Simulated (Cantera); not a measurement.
A perfectly stirred reactor is fed with C2H4 : O2 : N2 = 1 : 2.5 : 15.8 (molar parts), equivalence ratio 1.2, at 10500 Torr; it is adiabatic with a 523 K inlet, and is followed from long to short residence time, starting on the burning branch (τ in s: 0.34, 0.094, 0.026, 0.0071, 0.002, 0.00054, 0.00015, 4.1e-05, 1.1e-05).

Computed with Cantera and GRI-Mech 3.0 (53 species, 325 reactions). GRI-Mech 3.0 was tuned for natural gas; its chemistry of ethylene as a main component is partial and can be far from experiment. The pressure lies above the range GRI-Mech 3.0 was tuned for (to about 10 atm).

Question: What does this change do: pressure from 10500 Torr to 750 Torr?

Answer: 
| quantity | before | after |
|---|---|---|
| blow-out, bracketed by the residence times tried | burning at 41.0 µs, out at 11.0 µs | burning at 0.150 ms, out at 41.0 µs |
| x(C2H4) at τ = 0.340 s | 1.11e-6 | 1.48e-6 |
| x(O2) at τ = 0.340 s | 2.25e-5 | 0.000133 |
| x(NO2) at τ = 0.340 s | 4.83e-10 | 2.50e-9 |
| x(HO2) at τ = 0.340 s | 8.56e-9 | 3.43e-8 |
| x(HCO) at τ = 0.340 s | 1.62e-8 | 2.11e-8 |
| x(C2H4) at τ = 2.00 ms | 3.36e-5 | 4.24e-5 |
| x(O2) at τ = 2.00 ms | 0.000642 | 0.00348 |
| x(NO2) at τ = 2.00 ms | 1.52e-8 | 7.57e-9 |
| x(HO2) at τ = 2.00 ms | 1.00e-6 | 1.07e-6 |
| x(HCO) at τ = 2.00 ms | 2.11e-7 | 1.19e-6 |

Question: What does this change do: 0.8 parts H2 added?

Answer: 
```csv
quantity,before,after
"blow-out, bracketed by the residence times tried","burning at 41.0 µs, out at 11.0 µs","burning at 41.0 µs, out at 11.0 µs"
x(C2H4) at τ = 0.340 s,1.11e-6,2.92e-6
x(O2) at τ = 0.340 s,2.25e-5,2.59e-5
x(NO2) at τ = 0.340 s,4.83e-10,6.72e-11
x(HO2) at τ = 0.340 s,8.56e-9,1.06e-8
x(HCO) at τ = 0.340 s,1.62e-8,2.15e-8
x(C2H4) at τ = 2.00 ms,3.36e-5,0.000130
x(O2) at τ = 2.00 ms,0.000642,0.00134
x(NO2) at τ = 2.00 ms,1.52e-8,4.05e-9
x(HO2) at τ = 2.00 ms,1.00e-6,1.46e-6
x(HCO) at τ = 2.00 ms,2.11e-7,1.44e-7
```
